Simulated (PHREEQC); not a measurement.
Part of a PHREEQC output (ion-association model, phreeqc.dat) (species under 1e-09 mol/kgw left out):

```
Initial solution 1.

-----------------------------Solution composition------------------------------

	Elements           Molality       Moles

	C(4)              3.800e-05   3.800e-05
	N(5)              1.720e-02   1.720e-02
	Na                1.000e-01   1.000e-01
	Pb                8.600e-03   8.600e-03
	S(6)              5.000e-02   5.000e-02

----------------------------Description of solution----------------------------

                                       pH  =   5.921      Charge balance
                                       pe  =   4.000
    Specific Conductance (µS/cm,  25°C)  = 9073
                        Density (g/cm³)  =   1.00590
                               Volume (L)  =   1.00403
                        Activity of water  =   0.997
                 Ionic strength (mol/kgw)  =   1.392e-01
                       Mass of water (kg)  =   1.000e+00
                 Total alkalinity (eq/kg)  =   3.800e-05
                       Total CO2 (mol/kg)  =   3.800e-05
                       Temperature (°C)  =  25.00
                  Electrical balance (eq)  =  -2.791e-13
 Percent error, 100*(Cat-|An|)/(Cat+|An|)  =  -0.00
                               Iterations  =   7
                                  Total H  = 1.110125e+02
                                  Total O  = 5.575793e+01

----------------------------Distribution of species----------------------------

                                               Log       Log       Log    mole V
   Species          Molality    Activity  Molality  Activity     Gamma  cm³/mol

   H+              1.477e-06   1.199e-06    -5.831    -5.921    -0.090      0.00
   OH-             1.144e-08   8.419e-09    -7.942    -8.075    -0.133     -3.63
   H2O             5.551e+01   9.972e-01     1.744    -0.001     0.000     18.07
C(4)          3.800e-05
   CO2             1.893e-05   1.954e-05    -4.723    -4.709     0.014     34.43
   HCO3-           9.411e-06   7.230e-06    -5.026    -5.141    -0.115     25.32
   PbHCO3+         5.744e-06   4.385e-06    -5.241    -5.358    -0.117     (0)
   PbCO3           3.634e-06   3.752e-06    -5.440    -5.426     0.014     (0)
   NaHCO3          2.844e-07   2.937e-07    -6.546    -6.532     0.014      1.80
N(5)          1.720e-02
   NO3-            1.702e-02   1.235e-02    -1.769    -1.908    -0.139     29.82
   PbNO3+          1.827e-04   1.395e-04    -3.738    -3.855    -0.117     (0)
Na            1.000e-01
   Na+             9.423e-02   7.223e-02    -1.026    -1.141    -0.115     -1.02
   NaSO4-          5.812e-03   4.465e-03    -2.236    -2.350    -0.115     16.85
   NaHCO3          2.844e-07   2.937e-07    -6.546    -6.532     0.014      1.80
Pb            8.600e-03
   PbSO4           5.128e-03   5.295e-03    -2.290    -2.276     0.014     (0)
   Pb+2            2.249e-03   7.635e-04    -2.648    -3.117    -0.469    -14.75
   Pb(SO4)2-2      1.010e-03   3.428e-04    -2.996    -3.465    -0.469     (0)
   PbNO3+          1.827e-04   1.395e-04    -3.738    -3.855    -0.117     (0)
   PbOH+           1.622e-05   1.238e-05    -4.790    -4.907    -0.117     (0)
   PbHCO3+         5.744e-06   4.385e-06    -5.241    -5.358    -0.117     (0)
   PbCO3           3.634e-06   3.752e-06    -5.440    -5.426     0.014     (0)
   Pb2OH+3         2.406e-06   2.116e-07    -5.619    -6.674    -1.056     (0)
   Pb(OH)2         3.881e-09   4.007e-09    -8.411    -8.397     0.014     (0)
S(6)          5.000e-02
   SO4-2           3.704e-02   1.233e-02    -1.431    -1.909    -0.478     15.80
   NaSO4-          5.812e-03   4.465e-03    -2.236    -2.350    -0.115     16.85
   PbSO4           5.128e-03   5.295e-03    -2.290    -2.276     0.014     (0)
   Pb(SO4)2-2      1.010e-03   3.428e-04    -2.996    -3.465    -0.469     (0)
   HSO4-           1.883e-06   1.438e-06    -5.725    -5.842    -0.117     40.59

------------------------------Saturation indices-------------------------------

  Phase               SI** log IAP   log K(298 K,   1 atm)

  Anglesite         2.76     -5.03   -7.79  PbSO4
  Cerussite         0.46    -12.67  -13.13  PbCO3
  CO2(g)           -3.24     -4.71   -1.47  CO2
  H2(g)           -19.89    -22.99   -3.10  H2
  H2O(g)           -1.50     -0.00    1.50  H2O
  O2(g)           -43.51    -46.40   -2.89  O2
  Pb(OH)2           0.57      8.72    8.15  Pb(OH)2

**For a gas, SI = log10(fugacity). Fugacity = pressure * phi / 1 atm.
  For ideal gases, phi = 1.
```

Problem. What share of the Na does its main species hold, and what mean charge does dissolved Na carry?

Solution. Na+ holds 94 % of the Na; over all its species the charge per Na is 0.88.

Precipitation was switched off in this run. Saturation is exceeded, for instance for Anglesite, Pb(OH)2; the values hold only as long as no solid forms. Complexes and solids missing from the database can't appear. Rows of some solids may be left out of the saturation table. The pe isn't typed and stays at its default of 4, so the indices of metals, sulfur and redox gases mean little.
